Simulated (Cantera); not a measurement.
Mixture: C2H4 : O2 : N2 = 1 : 4.41 : 27.8 (molar parts), at 1350 Torr, adiabatic and at constant pressure. Ignition delay is the time to a rise of 400 K.

Computed with Cantera and GRI-Mech 3.0 (53 species, 325 reactions). GRI-Mech 3.0 was tuned for natural gas; its chemistry of ethylene as a main component is partial and can be far from experiment.

**Question.** What does this change do: pressure from 1350 Torr to 2250 Torr?

**Answer.** 
| quantity | before | after |
|---|---|---|
| delay at 1250 K | 0.190 ms | 0.198 ms |
| delay at 1350 K | 70.4 µs | 51.1 µs |
| delay at 1450 K | 39.3 µs | 26.0 µs |
| delay at 1550 K | 25.5 µs | 16.2 µs |
| delay at 1650 K | 18.1 µs | 11.2 µs |
| delay at 1750 K | 13.5 µs | 8.31 µs |
| apparent activation energy between 1550 and 1750 K | 72 kJ/mol | 75 kJ/mol |
